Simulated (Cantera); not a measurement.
A Cantera script and what it prints.

```python
import numpy as np
import cantera as ct

gas_names = [...]  # 87 gases of nasa_gas.yaml made of C, H, Si
cond_names = """
    C(gr) C6H6(L) C7H8(L) C8H18(L),n-octa Si(cr) Si(L) SiC(b)
""".split()


# ... load() reads the species with a 1 bar reference pressure and builds the phases ...
atoms = {
    'Si(CH3)4': {'Si': 1, 'C': 4, 'H': 12},
    'C2H2': {'C': 2, 'H': 2},
    'H2': {'H': 2},
}
top_T = {'C(gr)': 4500, 'SiC(b)': 3050}  # K; cautious upper limits of use, not melting points


# ... equilibrate(T, P, feed) seeds the gas with the atoms and calls Mixture.equilibrate('TP', solver="vcs", rtol=1e-11, max_steps=5000) ...
results = []
P = 13332.2  # Pa
for T in [1700, 1775, 1850, 1925, 2000, 2075, 2150, 2225, 2300, 2375, 2450]:
    for m in [94, 120, 150, 190, 240, 310, 390, 490]:
        feed = {'Si(CH3)4': 1, 'C2H2': 0.46, 'H2': m}  # mol
        mix = equilibrate(T, P, feed)
        results.append((T, P, feed, dict(zip(mix.species_names, mix.species_moles))))

for T, P, feed, n in results:
    print(f"{T:7g} {feed['H2']:10.4g}  " + (" + ".join(c for c in cond_names if n.get(c, 0) > 1e-12) or "gas only"))
```

Output:

```
   1700         94  C(gr) + SiC(b)
   1700        120  C(gr) + SiC(b)
   1700        150  C(gr) + SiC(b)
   1700        190  C(gr) + SiC(b)
   1700        240  C(gr) + SiC(b)
   1700        310  C(gr) + SiC(b)
   1700        390  C(gr) + SiC(b)
   1700        490  C(gr) + SiC(b)
   1775         94  C(gr) + SiC(b)
   1775        120  C(gr) + SiC(b)
   1775        150  C(gr) + SiC(b)
   1775        190  C(gr) + SiC(b)
   1775        240  C(gr) + SiC(b)
   1775        310  C(gr) + SiC(b)
   1775        390  C(gr) + SiC(b)
   1775        490  C(gr) + SiC(b)
   1850         94  C(gr) + SiC(b)
   1850        120  C(gr) + SiC(b)
   1850        150  C(gr) + SiC(b)
   1850        190  C(gr) + SiC(b)
   1850        240  C(gr) + SiC(b)
   1850        310  C(gr) + SiC(b)
   1850        390  C(gr) + SiC(b)
   1850        490  C(gr) + SiC(b)
   1925         94  C(gr) + SiC(b)
   1925        120  C(gr) + SiC(b)
   1925        150  C(gr) + SiC(b)
   1925        190  C(gr) + SiC(b)
   1925        240  C(gr) + SiC(b)
   1925        310  C(gr) + SiC(b)
   1925        390  C(gr) + SiC(b)
   1925        490  C(gr) + SiC(b)
   2000         94  C(gr) + SiC(b)
   2000        120  C(gr) + SiC(b)
   2000        150  C(gr) + SiC(b)
   2000        190  C(gr) + SiC(b)
   2000        240  C(gr) + SiC(b)
   2000        310  C(gr) + SiC(b)
   2000        390  C(gr) + SiC(b)
   2000        490  C(gr) + SiC(b)
   2075         94  C(gr) + SiC(b)
   2075        120  C(gr) + SiC(b)
   2075        150  C(gr) + SiC(b)
   2075        190  C(gr) + SiC(b)
   2075        240  C(gr) + SiC(b)
   2075        310  C(gr) + SiC(b)
   2075        390  C(gr) + SiC(b)
   2075        490  C(gr) + SiC(b)
   2150         94  C(gr) + SiC(b)
   2150        120  C(gr) + SiC(b)
   2150        150  C(gr) + SiC(b)
   2150        190  C(gr) + SiC(b)
   2150        240  C(gr) + SiC(b)
   2150        310  C(gr) + SiC(b)
   2150        390  C(gr) + SiC(b)
   2150        490  C(gr) + SiC(b)
   2225         94  C(gr) + SiC(b)
   2225        120  C(gr) + SiC(b)
   2225        150  C(gr) + SiC(b)
   2225        190  C(gr) + SiC(b)
   2225        240  C(gr) + SiC(b)
   2225        310  C(gr) + SiC(b)
   2225        390  C(gr) + SiC(b)
   2225        490  C(gr) + SiC(b)
   2300         94  C(gr) + SiC(b)
   2300        120  C(gr) + SiC(b)
   2300        150  C(gr) + SiC(b)
   2300        190  C(gr) + SiC(b)
   2300        240  C(gr) + SiC(b)
   2300        310  C(gr) + SiC(b)
   2300        390  C(gr) + SiC(b)
   2300        490  C(gr) + SiC(b)
   2375         94  C(gr) + SiC(b)
   2375        120  C(gr) + SiC(b)
   2375        150  C(gr) + SiC(b)
   2375        190  C(gr) + SiC(b)
   2375        240  C(gr) + SiC(b)
   2375        310  C(gr)
   2375        390  gas only
   2375        490  gas only
   2450         94  C(gr) + SiC(b)
   2450        120  C(gr)
   2450        150  C(gr)
   2450        190  C(gr)
   2450        240  C(gr)
   2450        310  gas only
   2450        390  gas only
   2450        490  gas only
```

Equilibrium computed with Cantera from the NASA thermochemical tables; the gas is ideal and each condensed phase is pure.
